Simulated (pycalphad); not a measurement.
CALPHAD calculation (pycalphad, COST 507 light-alloy database (1999)), 1 atm. The database dates from 1999; later assessments differ in places, in temperatures and in the compounds included. Diffusion is slow at the low end, where real alloys seldom reach equilibrium.

Molar enthalpy of Ti-10.66Si (at.%) in equilibrium (SER reference):

| T (°C) | H (kJ/mol) | phases |
|---|---|---|
| 2327 | 80.31 | LIQUID |
| 2227 | 75.88 | LIQUID |
| 2127 | 71.45 | LIQUID |
| 2027 | 67.03 | LIQUID |
| 1927 | 62.60 | LIQUID |
| 1827 | 58.18 | LIQUID |
| 1727 | 53.75 | LIQUID |
| 1627 | 49.33 | LIQUID |
| 1527 | 44.94 | LIQUID |
| 1477 | 42.78 | LIQUID |
| 1427 | 40.48 | LIQUID + BCC_A2 |
| 1327 | 22.74 | BCC_A2 + SI3TI5 |
| 1277 | 21.00 | BCC_A2 + SI3TI5 |
| 1227 | 19.29 | BCC_A2 + SI3TI5 |
| 1127 | 14.94 | BCC_A2 + SITI3 |
| 1027 | 11.51 | BCC_A2 + SITI3 |
| 927 | 8.19 | BCC_A2 + SITI3 |
| 827 | 2.21 | HCP_A3 + SITI3 |
| 727 | -1.05 | HCP_A3 + SITI3 |
| 627 | -4.23 | HCP_A3 + SITI3 |
| 527 | -7.31 | HCP_A3 + SITI3 |
| 427 | -10.31 | HCP_A3 + SITI3 |
| 327 | -13.21 | HCP_A3 + SITI3 |
| 227 | -16.02 | HCP_A3 + SITI3 |

Cooling from 1477 °C to 1327 °C, across the freezing range, releases 20.0 kJ/mol, or 438 J/g. The slope is 43 J/(mol K) in the liquid and 35 J/(mol K) just below the solidus, where it includes any heat of precipitation. Liquidus 1431 °C, solidus 1340 °C. Changes were sought between steps of 50 K, so a narrower field can be missed.

Database names, with the compositions (at.%) that they take in these runs: SI3TI5: Ti 64 Si 36; SITI3: Ti 75 Si 25. BCC_A2 is bcc; HCP_A3 is hcp.
